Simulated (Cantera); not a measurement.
**Reactions in the system Cl-Fe-H-N**

Standard-state values (1 bar) from the NASA 1993 polynomials, evaluated with Cantera. Values are per mole of reaction as written; species without (g) are pure solids or liquids, kept so even where they would boil at 1 bar.

6 NH4Cl + 2 Fe ⇌ Fe2Cl6(g) + 6 NH3(g) + 6 H(g)

| T (K) | ΔH° (kJ) | ΔS° (J/K) | ΔG° (kJ) | log10 K |
|---|---|---|---|---|
| 300 | 2265.2 | 1757.0 | 1738.1 | -302.62 |
| 473 | 2221.7 | 1654.4 | 1439.2 | -158.93 |
| 523 | 2219.4 | 1649.8 | 1356.6 | -135.49 |
| 573 | 2215.8 | 1643.3 | 1274.2 | -116.16 |
| 623 | 2211.0 | 1635.2 | 1192.3 | -99.96 |
| 673 | 2204.9 | 1625.8 | 1110.7 | -86.21 |
| 723 | 2197.5 | 1615.2 | 1029.7 | -74.39 |
| 773 | 2188.7 | 1603.5 | 949.2 | -64.14 |
